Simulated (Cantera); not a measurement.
Mixture: C2H4 : O2 : N2 = 1 : 4.23 : 15.9 (molar parts), equivalence ratio 0.71, at 975 Torr, adiabatic and at constant pressure. Ignition delay is the time to a rise of 400 K.

Detailed kinetics in Cantera: GRI-Mech 3.0 (53 species, 325 reactions). GRI-Mech 3.0 was tuned for natural gas; its chemistry of ethylene as a main component is partial and can be far from experiment. Where the delays flatten at high temperature, the 400 K rule measures the pace of heat release, not the induction time.

Question: What does this change do: C2H4 1 to 1.6 parts?

Answer: 
```
quantity                                               before      after
--------------------------------------------------  ---------  ---------
delay at 1075 K                                       14.0 ms    20.1 ms
delay at 1225 K                                      0.236 ms   0.272 ms
delay at 1375 K                                       54.4 µs    48.2 µs
delay at 1525 K                                       25.9 µs    22.1 µs
delay at 1675 K                                       15.3 µs    12.9 µs
apparent activation energy between 1600 and 1750 K  73 kJ/mol  73 kJ/mol
```

Question: What does this change do: 0.24 parts H2 added?

Answer: 
```json
[
 {"quantity": "delay at 1075 K", "before": "14.0 ms", "after": "4.78 ms"},
 {"quantity": "delay at 1225 K", "before": "0.236 ms", "after": "0.127 ms"},
 {"quantity": "delay at 1375 K", "before": "54.4 µs", "after": "38.4 µs"},
 {"quantity": "delay at 1525 K", "before": "25.9 µs", "after": "20.3 µs"},
 {"quantity": "delay at 1675 K", "before": "15.3 µs", "after": "12.9 µs"},
 {"quantity": "apparent activation energy between 1600 and 1750 K", "before": "73 kJ/mol", "after": "64 kJ/mol"}
]
```
